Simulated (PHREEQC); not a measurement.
PHREEQC input (ion-association model, wateq4f.dat):

```
SOLUTION 1
  temp 20
  units mol/kgw
  pH 7 charge
  S(6) 0.037
  Zn 0.037
  Cl 0.0028
  Cu(2) 0.0014
END
```

Output:

```
Initial solution 1.

-----------------------------Solution composition------------------------------

	Elements           Molality       Moles

	Cl                2.800e-03   2.800e-03
	Cu(2)             1.400e-03   1.400e-03
	S(6)              3.700e-02   3.700e-02
	Zn                3.700e-02   3.700e-02

----------------------------Description of solution----------------------------

                                       pH  =   5.465      Charge balance
                                       pe  =   4.000
                        Activity of water  =   0.999
                 Ionic strength (mol/kgw)  =   8.558e-02
                       Mass of water (kg)  =   1.000e+00
                 Total alkalinity (eq/kg)  =   2.858e-13
                       Temperature (°C)  =  20.00
                  Electrical balance (eq)  =   3.812e-13
 Percent error, 100*(Cat-|An|)/(Cat+|An|)  =   0.00
                               Iterations  =   9
                                  Total H  = 1.110124e+02
                                  Total O  = 5.565422e+01

----------------------------Distribution of species----------------------------

                                               Log       Log       Log    mole V
   Species          Molality    Activity  Molality  Activity     Gamma  cm³/mol

   H+              4.116e-06   3.428e-06    -5.386    -5.465    -0.079      0.00
   OH-             2.553e-09   1.978e-09    -8.593    -8.704    -0.111     (0)
   H2O             5.551e+01   9.990e-01     1.744    -0.000     0.000     18.05
Cl            2.800e-03
   Cl-             2.746e-03   2.134e-03    -2.561    -2.671    -0.109     (0)
   ZnCl+           5.150e-05   4.026e-05    -4.288    -4.395    -0.107     (0)
   CuCl+           2.122e-06   1.659e-06    -5.673    -5.780    -0.107     (0)
   ZnOHCl          1.771e-07   1.806e-07    -6.752    -6.743     0.009     (0)
   ZnCl2           8.643e-08   8.815e-08    -7.063    -7.055     0.009     (0)
   CuCl2           1.765e-09   1.800e-09    -8.753    -8.745     0.009     (0)
   ZnCl3-          2.619e-10   2.047e-10    -9.582    -9.689    -0.107     (0)
   ZnCl4-2         5.284e-13   2.103e-13   -12.277   -12.677    -0.400     (0)
   CuCl3-          1.593e-14   1.245e-14   -13.798   -13.905    -0.107     (0)
   CuCl4-2         2.975e-19   1.184e-19   -18.527   -18.927    -0.400     (0)
Cu(2)         1.400e-03
   Cu+2            8.801e-04   3.705e-04    -3.055    -3.431    -0.376     (0)
   CuSO4           5.142e-04   5.244e-04    -3.289    -3.280     0.009     (0)
   CuCl+           2.122e-06   1.659e-06    -5.673    -5.780    -0.107     (0)
   CuOH+           1.381e-06   1.080e-06    -5.860    -5.967    -0.107     (0)
   Cu2(OH)2+2      7.841e-07   3.079e-07    -6.106    -6.512    -0.406     (0)
   Cu(OH)2         6.446e-07   6.574e-07    -6.191    -6.182     0.009     (0)
   CuCl2           1.765e-09   1.800e-09    -8.753    -8.745     0.009     (0)
   CuCl3-          1.593e-14   1.245e-14   -13.798   -13.905    -0.107     (0)
   Cu(OH)3-        1.458e-14   1.154e-14   -13.836   -13.938    -0.101     (0)
   CuCl4-2         2.975e-19   1.184e-19   -18.527   -18.927    -0.400     (0)
   Cu(OH)4-2       1.709e-21   6.712e-22   -20.767   -21.173    -0.406     (0)
H(0)          1.716e-22
   H2              8.581e-23   8.752e-23   -22.066   -22.058     0.009     (0)
O(0)          0.000e+00
   O2              0.000e+00   0.000e+00   -49.915   -49.906     0.009     (0)
S(6)          3.700e-02
   SO4-2           1.818e-02   7.179e-03    -1.740    -2.144    -0.403     (0)
   ZnSO4           1.392e-02   1.420e-02    -1.856    -1.848     0.009     (0)
   Zn(SO4)2-2      2.193e-03   8.614e-04    -2.659    -3.065    -0.406     (0)
   CuSO4           5.142e-04   5.244e-04    -3.289    -3.280     0.009     (0)
   HSO4-           2.728e-06   2.150e-06    -5.564    -5.667    -0.103     (0)
Zn            3.700e-02
   Zn+2            2.083e-02   8.771e-03    -1.681    -2.057    -0.376     (0)
   ZnSO4           1.392e-02   1.420e-02    -1.856    -1.848     0.009     (0)
   Zn(SO4)2-2      2.193e-03   8.614e-04    -2.659    -3.065    -0.406     (0)
   ZnCl+           5.150e-05   4.026e-05    -4.288    -4.395    -0.107     (0)
   ZnOH+           2.407e-06   1.906e-06    -5.618    -5.720    -0.101     (0)
   ZnOHCl          1.771e-07   1.806e-07    -6.752    -6.743     0.009     (0)
   ZnCl2           8.643e-08   8.815e-08    -7.063    -7.055     0.009     (0)
   Zn(OH)2         9.194e-09   9.377e-09    -8.036    -8.028     0.009     (0)
   ZnCl3-          2.619e-10   2.047e-10    -9.582    -9.689    -0.107     (0)
   ZnCl4-2         5.284e-13   2.103e-13   -12.277   -12.677    -0.400     (0)
   Zn(OH)3-        1.092e-14   8.642e-15   -13.962   -14.063    -0.101     (0)
   Zn(OH)4-2       1.016e-21   3.991e-22   -20.993   -21.399    -0.406     (0)

------------------------------Saturation indices-------------------------------

  Phase               SI** log IAP   log K(293 K,   1 atm)

  Antlerite         1.13      9.42    8.29  Cu3(OH)4SO4
  Atacamite        -0.71      6.86    7.57  Cu2(OH)3Cl
  Bianchite        -2.44     -4.20   -1.76  ZnSO4:6H2O
  Brochantite       1.58     16.92   15.34  Cu4(OH)6SO4
  Chalcanthite     -2.92     -5.58   -2.66  CuSO4:5H2O
  Cu(OH)2          -1.33      7.50    8.83  Cu(OH)2
  CuOCuSO4        -10.05      1.92   11.97  CuO:CuSO4
  CuSO4            -8.81     -5.58    3.24  CuSO4
  Goslarite        -2.20     -4.20   -2.00  ZnSO4:7H2O
  H2(g)           -18.93    -22.06   -3.13  H2
  H2O(g)           -1.64     -0.00    1.64  H2O
  Langite          -0.37     16.92   17.29  Cu4(OH)6SO4:H2O
  Melanothallite  -12.66     -8.77    3.88  CuCl2
  O2(g)           -47.05    -49.91   -2.85  O2
  Tenorite         -0.31      7.50    7.81  CuO
  Zincite(c)       -2.54      8.87   11.41  ZnO
  Zincosite        -7.45     -4.20    3.25  ZnSO4
  Zn(OH)2-a        -3.58      8.87   12.45  Zn(OH)2
  Zn(OH)2-b        -2.88      8.87   11.75  Zn(OH)2
  Zn(OH)2-c        -3.33      8.87   12.20  Zn(OH)2
  Zn(OH)2-e        -2.63      8.87   11.50  Zn(OH)2
  Zn(OH)2-g        -2.84      8.87   11.71  Zn(OH)2
  Zn2(OH)2SO4      -2.83      4.67    7.50  Zn2(OH)2SO4
  Zn2(OH)3Cl       -5.59      9.61   15.20  Zn2(OH)3Cl
  Zn3O(SO4)2      -19.32      0.47   19.80  ZnO:2ZnSO4
  Zn4(OH)6SO4      -5.98     22.42   28.40  Zn4(OH)6SO4
  Zn5(OH)8Cl2     -10.41     28.09   38.50  Zn5(OH)8Cl2
  ZnCl2           -14.65     -7.40    7.25  ZnCl2
  ZnMetal         -36.27    -10.06   26.22  Zn
  ZnO(a)           -2.44      8.87   11.31  ZnO
  ZnSO4:H2O        -3.76     -4.20   -0.44  ZnSO4:H2O

**For a gas, SI = log10(fugacity). Fugacity = pressure * phi / 1 atm.
  For ideal gases, phi = 1.
```

Precipitation was switched off in this run. The solution is supersaturated, for example in Brochantite, Antlerite, so a real one may precipitate; this is no full list. Complexes and solids missing from the database can't appear. Rows of some solids may be left out of the saturation table. The pe isn't typed and stays at its default of 4, so the indices of metals, sulfur and redox gases mean little.
